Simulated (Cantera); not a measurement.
Cantera run:

```python
import numpy as np
import cantera as ct

gas_names = """
    C CCL CCL2 CCL3 CCL4 CH CHCL CHCL3 CH2 CH2CL2 CH3 CH3CL CH4 C2 C2CL2 C2CL4 C2CL6 C2H C2HCL
    C2H2,acetylene C2H2,vinylidene C2H3,vinyl C2H4 C2H5 C2H6 C3 C3H3,propargyl C3H4,allene C3H4,propyne
    C3H4,cyclo- C3H5,allyl C3H6,propylene C3H6,cyclo- C3H7,n-propyl C3H7,i-propyl C3H8 C4 C4H2
    C4H4,1,3-cyclo- C4H6,butadiene C4H6,2-butyne C4H6,cyclo- C4H8,1-butene C4H8,cis2-buten
    C4H8,tr2-butene C4H8,isobutene C4H8,cyclo- C4H9,n-butyl C4H9,i-butyl C4H9,s-butyl C4H9,t-butyl
    C4H10,isobutane C4H10,n-butane C5 C5H6,1,3cyclo- C5H8,cyclo- C5H10,1-pentene C5H10,cyclo-
    C5H11,pentyl C5H11,t-pentyl C5H12,n-pentane C5H12,i-pentane CH3C(CH3)2CH3 C6H2 C6H5,phenyl C6H6
    C6H10,cyclo- C6H12,1-hexene C6H12,cyclo- C6H13,n-hexyl C7H7,benzyl C7H8 C7H14,1-heptene
    C7H15,n-heptyl C7H16,n-heptane C8H8,styrene C8H10,ethylbenz C8H16,1-octene C8H17,n-octyl
    C8H18,isooctane C8H18,n-octane C9H19,n-nonyl C10H8,naphthale C10H21,n-decyl C12H9,o-bipheny
    C12H10,bipheny CL CL2 H HCL H2 Ti TiCL TiCL2 TiCL3 TiCL4
""".split()
cond_names = """
    C(gr) C6H6(L) C7H8(L) C8H18(L),n-octa Ti(a) Ti(b) Ti(L) TiC(s) TiC(L) TiCL2(s) TiCL3(s) TiCL4(L)
""".split()


def load(file, names, dense=False):
    # The tables refer to 1 bar. Condensed volumes are neglected.
    table = {s.name: s for s in ct.Species.list_from_file(file)}
    out = []
    for n in names:
        d = dict(table[n].input_data)
        d["thermo"] = dict(d["thermo"], **{"reference-pressure": 1e5})
        if dense:
            d["equation-of-state"] = {"model": "constant-volume", "density": "1e6 g/cm^3"}
        out.append(ct.Species.from_dict(d))
    return out


gas = ct.Solution(thermo="ideal-gas", species=load("nasa_gas.yaml", gas_names))
cond = {s.name: ct.Solution(thermo="fixed-stoichiometry", species=[s], name=s.name)
        for s in load("nasa_condensed.yaml", cond_names, dense=True)}
atoms = {
    'TiCl4': {'Ti': 1, 'CL': 4},
    'C3H8': {'C': 3, 'H': 8},
    'H2': {'H': 2},
}
top_T = {'C(gr)': 4500, 'TiCL2(s)': 1300, 'TiCL3(s)': 1000}  # K; cautious upper limits of use, not melting points


def equilibrate(T, P, feed):
    n = {}
    for name, mol in feed.items():
        for a, k in atoms[name].items():
            n[a] = n.get(a, 0.0) + k * mol
    gas.TPX = T, P, n
    mass = sum(n.values()) * gas.mean_molecular_weight
    gas.equilibrate("TP")
    valid = [c for c in cond.values() if c.min_temp <= T <= top_T.get(c.name, c.max_temp)]
    mix = ct.Mixture([(gas, mass / gas.mean_molecular_weight)] + [(c, 0.0) for c in valid])
    mix.T, mix.P = T, P
    mix.equilibrate("TP", solver="vcs", rtol=1e-11, max_steps=5000)
    return mix


results = []
feed = {'TiCl4': 1, 'C3H8': 0.067, 'H2': 1.9}  # mol
T = 1500  # K
P = 740  # Pa
mix = equilibrate(T, P, feed)
results.append((T, P, feed, dict(zip(mix.species_names, mix.species_moles))))
print(gas.report(threshold=1e-05))
for i in range(1, mix.n_phases):
    print(f"{mix.phase(i).name:16s} {mix.phase_moles(i):12.5e} mol")
```

Output:

```
       temperature   1500 K
          pressure   740 Pa
           density   0.0029462 kg/m^3
  mean mol. weight   49.655 kg/kmol
   phase of matter   gas

                          1 kg             1 kmol
                     ---------------   ---------------
          enthalpy       -2.1783e+06       -1.0816e+08  J
   internal energy       -2.4295e+06       -1.2063e+08  J
           entropy            6301.5         3.129e+05  J/K
    Gibbs function        -1.163e+07       -5.7751e+08  J
 heat capacity c_p             908.6             45116  J/K
 heat capacity c_v            741.15             36802  J/K

                      mass frac. Y      mole frac. X     chem. pot. / RT
                     ---------------   ---------------   ---------------
                CL        7.6506e-05        0.00010716           -26.388
                 H        2.5699e-06        0.00012659           -12.235
               HCL            0.2951           0.40191           -38.622
                H2          0.015539           0.38272           -24.469
             TiCL2         0.0048504         0.0020279           -69.518
             TiCL3           0.56365           0.18148           -95.905
             TiCL4           0.12079          0.031622           -122.29
     [  +89 minor]        1.8412e-07        2.1873e-07

C(gr)             0.00000e+00 mol
Ti(b)             0.00000e+00 mol
TiC(s)            2.00999e-01 mol
TiCL4(L)          0.00000e+00 mol
```

Equilibrium computed with Cantera from the NASA thermochemical tables; the gas is ideal and each condensed phase is pure. The tables' values for TiCl2 are old estimates; treat these amounts as uncertain. TiC: taken at fixed stoichiometry.
